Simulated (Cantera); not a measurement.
Predominance diagram of Ca at 727 °C against the partial pressures of O2 and Cl2 (log10, bar). Standard-state values (1 bar) from the NASA 1993 polynomials, evaluated with Cantera. Candidates: Ca(s), CaCl2(s), CaO(s). Only these pure phases compete in this equilibrium. Not in the tables: oxide halides.

```
log p(Cl2) \ log p(O2)
        columns: -25, -23.6, -22.1, -20.7, -19.2, -17.8, -16.3, -14.9, -13.4, -12, -10.6, -9.1, -7.7, -6.2, -4.8, -3.3, -1.9, -0.4, 1
      0  A A A A A A A A A A A A A A A A A A A
   -2.2  A A A A A A A A A A A A A A A A A A A
   -4.5  A A A A A A A A A A A A A A A A A A A
   -6.7  A A A A A A A A A A A A A A A A A B B
   -8.9  A A A A A A A A A A A A A B B B B B B
  -11.2  A A A A A A A A A A B B B B B B B B B
  -13.4  A A A A A A A B B B B B B B B B B B B
  -15.6  A A A A B B B B B B B B B B B B B B B
  -17.8  A B B B B B B B B B B B B B B B B B B
  -20.1  B B B B B B B B B B B B B B B B B B B
  -22.3  B B B B B B B B B B B B B B B B B B B
  -24.5  B B B B B B B B B B B B B B B B B B B
  -26.8  B B B B B B B B B B B B B B B B B B B
    -29  B B B B B B B B B B B B B B B B B B B
```

A: CaCl2(s); B: CaO(s).
